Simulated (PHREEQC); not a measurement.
Part of a PHREEQC output (ion-association model, phreeqc.dat) (species under 1e-09 mol/kgw left out):

```
Initial solution 1.

-----------------------------Solution composition------------------------------

	Elements           Molality       Moles

	Al                5.800e-02   5.800e-02
	Cl                3.320e-01   3.320e-01
	F                 5.400e-05   5.400e-05
	Na                1.205e-02   1.205e-02
	S(6)              8.700e-02   8.700e-02
	Zn                1.600e-01   1.600e-01

----------------------------Description of solution----------------------------

                                       pH  =   3.686      Charge balance
                                       pe  =   4.000
    Specific Conductance (µS/cm,  25°C)  = 25686
                        Density (g/cm³)  =   1.02648
                               Volume (L)  =   1.00581
                        Activity of water  =   0.991
                 Ionic strength (mol/kgw)  =   5.549e-01
                       Mass of water (kg)  =   1.000e+00
                 Total alkalinity (eq/kg)  =  -1.138e-13
                       Temperature (°C)  =  25.00
                  Electrical balance (eq)  =  -2.980e-13
 Percent error, 100*(Cat-|An|)/(Cat+|An|)  =  -0.00
                               Iterations  =  14
                                  Total H  = 1.110132e+02
                                  Total O  = 5.585460e+01

----------------------------Distribution of species----------------------------

                                               Log       Log       Log    mole V
   Species          Molality    Activity  Molality  Activity     Gamma  cm³/mol

   H+              2.710e-04   2.062e-04    -3.567    -3.686    -0.119      0.00
   H2O             5.551e+01   9.906e-01     1.744    -0.004     0.000     18.07
Al            5.800e-02
   AlSO4+          3.319e-02   2.189e-02    -1.479    -1.660    -0.181     (0)
   Al+3            2.017e-02   1.726e-03    -1.695    -2.763    -1.068    -40.34
   Al(SO4)2-       4.210e-03   2.776e-03    -2.376    -2.557    -0.181     (0)
   AlOH+2          3.717e-04   8.233e-05    -3.430    -4.084    -0.655    -26.66
   AlF+2           5.399e-05   1.196e-05    -4.268    -4.922    -0.655     (0)
   Al(OH)2+        4.518e-06   3.099e-06    -5.345    -5.509    -0.164     (0)
   AlHSO4+2        1.360e-06   4.002e-07    -5.866    -6.398    -0.531     (0)
   AlF2+           6.053e-09   4.153e-09    -8.218    -8.382    -0.164     (0)
   Al(OH)3         1.930e-09   2.193e-09    -8.714    -8.659     0.055     (0)
Cl            3.320e-01
   Cl-             3.043e-01   1.957e-01    -0.517    -0.709    -0.192     18.72
   ZnCl+           1.951e-02   1.254e-02    -1.710    -1.902    -0.192    -15.54
   ZnCl2           2.261e-03   2.569e-03    -2.646    -2.590     0.055    102.03
   ZnCl3-          8.776e-04   5.640e-04    -3.057    -3.249    -0.192     13.35
   ZnCl4-2         2.668e-04   5.530e-05    -3.574    -4.257    -0.683    149.65
   ZnOHCl          6.522e-07   7.410e-07    -6.186    -6.130     0.055     (0)
F             5.400e-05
   AlF+2           5.399e-05   1.196e-05    -4.268    -4.922    -0.655     (0)
   AlF2+           6.053e-09   4.153e-09    -8.218    -8.382    -0.164     (0)
   F-              1.110e-09   6.929e-10    -8.955    -9.159    -0.205     -0.64
Na            1.205e-02
   Na+             1.181e-02   8.462e-03    -1.928    -2.073    -0.145     -0.59
   NaSO4-          2.480e-04   1.701e-04    -3.606    -3.769    -0.164     20.45
S(6)          8.700e-02
   AlSO4+          3.319e-02   2.189e-02    -1.479    -1.660    -0.181     (0)
   SO4-2           2.037e-02   4.011e-03    -1.691    -2.397    -0.706     17.20
   ZnSO4           1.971e-02   2.239e-02    -1.705    -1.650     0.055     21.71
   Al(SO4)2-       4.210e-03   2.776e-03    -2.376    -2.557    -0.181     (0)
   Zn(SO4)2-2      2.481e-03   7.300e-04    -2.605    -3.137    -0.531     -6.32
   NaSO4-          2.480e-04   1.701e-04    -3.606    -3.769    -0.164     20.45
   HSO4-           1.092e-04   8.042e-05    -3.962    -4.095    -0.133     40.90
   AlHSO4+2        1.360e-06   4.002e-07    -5.866    -6.398    -0.531     (0)
Zn            1.600e-01
   Zn+2            1.149e-01   2.381e-02    -0.940    -1.623    -0.683    -24.17
   ZnSO4           1.971e-02   2.239e-02    -1.705    -1.650     0.055     21.71
   ZnCl+           1.951e-02   1.254e-02    -1.710    -1.902    -0.192    -15.54
   Zn(SO4)2-2      2.481e-03   7.300e-04    -2.605    -3.137    -0.531     -6.32
   ZnCl2           2.261e-03   2.569e-03    -2.646    -2.590     0.055    102.03
   ZnCl3-          8.776e-04   5.640e-04    -3.057    -3.249    -0.192     13.35
   ZnCl4-2         2.668e-04   5.530e-05    -3.574    -4.257    -0.683    149.65
   ZnOHCl          6.522e-07   7.410e-07    -6.186    -6.130     0.055     (0)
   ZnOH+           1.703e-07   1.254e-07    -6.769    -6.902    -0.133     (0)

------------------------------Saturation indices-------------------------------

  Phase               SI** log IAP   log K(298 K,   1 atm)

  Al(OH)3(a)       -2.52      8.28   10.80  Al(OH)3
  Gibbsite          0.17      8.28    8.11  Al(OH)3
  H2(g)           -15.42    -18.52   -3.10  H2
  H2O(g)           -1.51     -0.00    1.50  H2O
  Halite           -4.35     -2.78    1.57  NaCl
  O2(g)           -52.45    -55.35   -2.89  O2
  Zn(OH)2(e)       -5.76      5.74   11.50  Zn(OH)2

**For a gas, SI = log10(fugacity). Fugacity = pressure * phi / 1 atm.
  For ideal gases, phi = 1.
```

### Question
What share of the Zn does its main species hold, and what mean charge does dissolved Zn carry?

### Answer
Zn+2 holds 72 % of the Zn; over all its species the charge per Zn is 1.52.

Precipitation was switched off in this run. Examples of supersaturated solids here: Gibbsite (slow to form). Others may be too. Species that the database lacks are ignored. Fluoro complexes past AlF4- and FeF3 are missing from the database. Rows of some solids may be left out of the saturation table. The pe isn't typed and stays at its default of 4, so the indices of metals, sulfur and redox gases mean little. The printed conductance leaves out ions that have no diffusion coefficient in the database.
